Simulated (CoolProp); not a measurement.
A simple Rankine cycle with acetone: condensing at 323.15 K, boiler at 1.15 MPa, turbine inlet 438.4 K, turbine efficiency 0.65, pump efficiency 0.8, no recuperator. Each further row changes one setting.

Model: reference Helmholtz-energy equation of state, Lemmon 2006, in CoolProp. It is a short technical equation, of lower accuracy than the large ones.

```csv
case,thermal efficiency (%),net work (kJ/kg),heat in (kJ/kg),turbine exit temperature (K),volume ratio over the turbine
as stated,12.8,?,646,359.1,?
turbine inlet 458.4 K,13.0,89.4,689,382.2,13.6
condensing temperature 315.15 K,13.7,91.2,663,352.4,18.3
boiler pressure 0.805 MPa,11.5,76.2,663,374.1,9.39
turbine efficiency 0.55,10.8,69.7,646,?,14.2
```

### Question
What belongs in the gaps?

### Answer

- as stated, net work (kJ/kg): 82.7
- as stated, volume ratio over the turbine: 13.8
- turbine efficiency 0.55, turbine exit temperature (K): 367.5
